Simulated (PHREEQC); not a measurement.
Part of a PHREEQC output (ion-association model, wateq4f.dat) (species under 1e-09 mol/kgw left out):

```
Initial solution 1.

-----------------------------Solution composition------------------------------

	Elements           Molality       Moles

	Cl                5.250e-02   5.250e-02
	Li                5.250e-02   5.250e-02
	Mn(2)             7.100e-05   7.100e-05
	S(6)              8.007e-02   8.007e-02

----------------------------Description of solution----------------------------

                                       pH  =   1.102      Charge balance
                                       pe  =   4.000
                        Activity of water  =   0.995
                 Ionic strength (mol/kgw)  =   1.669e-01
                       Mass of water (kg)  =   1.000e+00
                 Total alkalinity (eq/kg)  =  -1.600e-01
                       Temperature (°C)  =  30.00
                  Electrical balance (eq)  =  -6.609e-10
 Percent error, 100*(Cat-|An|)/(Cat+|An|)  =  -0.00
                               Iterations  =   8
                                  Total H  = 1.111724e+02
                                  Total O  = 5.582650e+01

----------------------------Distribution of species----------------------------

                                               Log       Log       Log    mole V
   Species          Molality    Activity  Molality  Activity     Gamma  cm³/mol

   H+              9.833e-02   7.900e-02    -1.007    -1.102    -0.095      0.00
   H2O             5.551e+01   9.952e-01     1.744    -0.002     0.000     18.09
Cl            5.250e-02
   Cl-             5.250e-02   3.799e-02    -1.280    -1.420    -0.140     (0)
   MnCl+           3.556e-06   2.663e-06    -5.449    -5.575    -0.126     (0)
   MnCl2           4.249e-08   4.416e-08    -7.372    -7.355     0.017     (0)
Li            5.250e-02
   Li+             5.128e-02   3.923e-02    -1.290    -1.406    -0.116     (0)
   LiSO4-          1.215e-03   9.101e-04    -2.915    -3.041    -0.126     (0)
Mn(2)         7.100e-05
   Mn+2            5.022e-05   1.720e-05    -4.299    -4.764    -0.465     (0)
   MnSO4           1.718e-05   1.785e-05    -4.765    -4.748     0.017     (0)
   MnCl+           3.556e-06   2.663e-06    -5.449    -5.575    -0.126     (0)
   MnCl2           4.249e-08   4.416e-08    -7.372    -7.355     0.017     (0)
S(6)          8.007e-02
   HSO4-           6.167e-02   4.562e-02    -1.210    -1.341    -0.131     (0)
   SO4-2           1.717e-02   5.314e-03    -1.765    -2.275    -0.509     (0)
   LiSO4-          1.215e-03   9.101e-04    -2.915    -3.041    -0.126     (0)
   MnSO4           1.718e-05   1.785e-05    -4.765    -4.748     0.017     (0)

------------------------------Saturation indices-------------------------------

  Phase               SI** log IAP   log K(303 K,   1 atm)

  Birnessite      -35.96      7.64   43.60  MnO2
  H2(g)           -10.20    -13.38   -3.17  H2
  H2O(g)           -1.38     -0.00    1.38  H2O
  Hausmannite     -57.30      2.52   59.81  Mn3O4
  Manganite       -22.80      2.54   25.34  MnOOH
  MnCl2:4H2O      -10.53     -7.61    2.92  MnCl2:4H2O
  MnSO4            -9.52     -7.04    2.48  MnSO4
  Nsutite         -34.92      7.64   42.56  MnO2
  O2(g)           -61.12    -64.05   -2.93  O2
  Pyrochroite     -17.76     -2.56   15.20  Mn(OH)2
  Pyrolusite      -32.95      7.64   40.59  MnO2

**For a gas, SI = log10(fugacity). Fugacity = pressure * phi / 1 atm.
  For ideal gases, phi = 1.
```

Question: What share of the Mn does its main species hold, and what mean charge does dissolved Mn carry?

Answer: Mn+2 holds 71 % of the Mn; over all its species the charge per Mn is 1.46.

Precipitation was switched off in this run. Species that the database lacks are ignored. Rows of some solids may be left out of the saturation table. The pe isn't typed and stays at its default of 4, so the indices of metals, sulfur and redox gases mean little.
